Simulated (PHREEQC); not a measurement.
PHREEQC input (ion-association model, phreeqc.dat):

```
SOLUTION 1
  temp 20
  units mol/kgw
  pH 7 charge
  S(6) 0.0036
  Zn 0.0036
  Cl 0.219
  Cu(2) 0.095
  F 0.00023
  Na 0.02923
END
```

Output (species under 1e-10 mol/kgw left out):

```
Initial solution 1.

-----------------------------Solution composition------------------------------

	Elements           Molality       Moles

	Cl                2.190e-01   2.190e-01
	Cu(2)             9.500e-02   9.500e-02
	F                 2.300e-04   2.300e-04
	Na                2.923e-02   2.923e-02
	S(6)              3.600e-03   3.600e-03
	Zn                3.600e-03   3.600e-03

----------------------------Description of solution----------------------------

                                       pH  =   4.362      Charge balance
                                       pe  =   4.000
    Specific Conductance (µS/cm,  20°C)  = 16595
                        Density (g/cm³)  =   1.01154
                               Volume (L)  =   1.00348
                        Activity of water  =   0.994
                 Ionic strength (mol/kgw)  =   2.975e-01
                       Mass of water (kg)  =   1.000e+00
                 Total alkalinity (eq/kg)  =  -4.467e-17
                       Temperature (°C)  =  20.00
                  Electrical balance (eq)  =  -6.497e-16
 Percent error, 100*(Cat-|An|)/(Cat+|An|)  =  -0.00
                               Iterations  =  10
                                  Total H  = 1.110126e+02
                                  Total O  = 5.552068e+01

----------------------------Distribution of species----------------------------

                                               Log       Log       Log    mole V
   Species          Molality    Activity  Molality  Activity     Gamma  cm³/mol

   H+              5.538e-05   4.341e-05    -4.257    -4.362    -0.106      0.00
   OH-             2.317e-10   1.568e-10    -9.635    -9.805    -0.170     -3.54
   H2O             5.551e+01   9.943e-01     1.744    -0.002     0.000     18.05
Cl            2.190e-01
   Cl-             2.071e-01   1.426e-01    -0.684    -0.846    -0.162     18.36
   CuCl+           1.044e-02   7.208e-03    -1.981    -2.142    -0.161      2.65
   CuCl2           4.877e-04   5.223e-04    -3.312    -3.282     0.030     24.79
   ZnCl+           3.622e-04   2.501e-04    -3.441    -3.602    -0.161    -19.91
   ZnCl2           3.415e-05   3.658e-05    -4.467    -4.437     0.030    112.53
   ZnCl3-          8.218e-06   5.674e-06    -5.085    -5.246    -0.161     14.62
   ZnCl4-2         1.490e-06   3.894e-07    -5.827    -6.410    -0.583    147.18
   CuCl3-          3.496e-07   2.414e-07    -6.456    -6.617    -0.161     (0)
   ZnOHCl          8.234e-08   8.818e-08    -7.084    -7.055     0.030     (0)
   CuCl4-2         5.865e-10   1.533e-10    -9.232    -9.814    -0.583     (0)
Cu(2)         9.500e-02
   Cu+2            8.211e-02   2.410e-02    -1.086    -1.618    -0.532    -25.63
   CuCl+           1.044e-02   7.208e-03    -1.981    -2.142    -0.161      2.65
   CuSO4           1.837e-03   1.967e-03    -2.736    -2.706     0.030     12.42
   CuCl2           4.877e-04   5.223e-04    -3.312    -3.282     0.030     24.79
   CuF+            6.147e-05   4.522e-05    -4.211    -4.345    -0.133     (0)
   Cu2(OH)2+2      2.747e-05   8.044e-06    -4.561    -5.095    -0.533     (0)
   CuOH+           7.993e-06   5.519e-06    -5.097    -5.258    -0.161     (0)
   CuCl3-          3.496e-07   2.414e-07    -6.456    -6.617    -0.161     (0)
   Cu(OH)2         2.466e-07   2.641e-07    -6.608    -6.578     0.030     (0)
   CuCl4-2         5.865e-10   1.533e-10    -9.232    -9.814    -0.583     (0)
F             2.300e-04
   F-              1.597e-04   1.080e-04    -3.797    -3.966    -0.170     -0.92
   CuF+            6.147e-05   4.522e-05    -4.211    -4.345    -0.133     (0)
   HF              6.009e-06   6.435e-06    -5.221    -5.191     0.030     12.26
   ZnF+            1.587e-06   1.168e-06    -5.799    -5.933    -0.133     (0)
   NaF             1.241e-06   1.329e-06    -5.906    -5.877     0.030      7.06
   HF2-            3.477e-09   2.558e-09    -8.459    -8.592    -0.133     22.27
Na            2.923e-02
   Na+             2.917e-02   2.137e-02    -1.535    -1.670    -0.135     -1.08
   NaSO4-          5.934e-05   4.295e-05    -4.227    -4.367    -0.140     18.55
   NaF             1.241e-06   1.329e-06    -5.906    -5.877     0.030      7.06
S(6)          3.600e-03
   CuSO4           1.837e-03   1.967e-03    -2.736    -2.706     0.030     12.42
   SO4-2           1.628e-03   4.142e-04    -2.788    -3.383    -0.595     15.65
   ZnSO4           7.111e-05   7.615e-05    -4.148    -4.118     0.030     22.58
   NaSO4-          5.934e-05   4.295e-05    -4.227    -4.367    -0.140     18.55
   HSO4-           2.136e-06   1.571e-06    -5.670    -5.804    -0.133     40.35
   Zn(SO4)2-2      9.105e-07   2.666e-07    -6.041    -6.574    -0.533    -13.25
Zn            3.600e-03
   Zn+2            3.120e-03   8.156e-04    -2.506    -3.089    -0.583    -24.07
   ZnCl+           3.622e-04   2.501e-04    -3.441    -3.602    -0.161    -19.91
   ZnSO4           7.111e-05   7.615e-05    -4.148    -4.118     0.030     22.58
   ZnCl2           3.415e-05   3.658e-05    -4.467    -4.437     0.030    112.53
   ZnCl3-          8.218e-06   5.674e-06    -5.085    -5.246    -0.161     14.62
   ZnF+            1.587e-06   1.168e-06    -5.799    -5.933    -0.133     (0)
   ZnCl4-2         1.490e-06   3.894e-07    -5.827    -6.410    -0.583    147.18
   Zn(SO4)2-2      9.105e-07   2.666e-07    -6.041    -6.574    -0.533    -13.25
   ZnOHCl          8.234e-08   8.818e-08    -7.084    -7.055     0.030     (0)
   ZnOH+           1.893e-08   1.393e-08    -7.723    -7.856    -0.133     (0)

------------------------------Saturation indices-------------------------------

  Phase               SI** log IAP   log K(293 K,   1 atm)

  H2(g)           -16.76    -19.85   -3.09  H2
  H2O(g)           -1.64     -0.00    1.63  H2O
  Halite           -4.08     -2.52    1.57  NaCl
  O2(g)           -51.47    -54.32   -2.85  O2
  Zn(OH)2(e)       -5.87      5.63   11.50  Zn(OH)2

**For a gas, SI = log10(fugacity). Fugacity = pressure * phi / 1 atm.
  For ideal gases, phi = 1.
```

No solid was allowed to form. Rows of some solids may be left out of the saturation table. The pe isn't typed and stays at its default of 4, so the indices of metals, sulfur and redox gases mean little. The printed conductance leaves out ions that have no diffusion coefficient in the database.
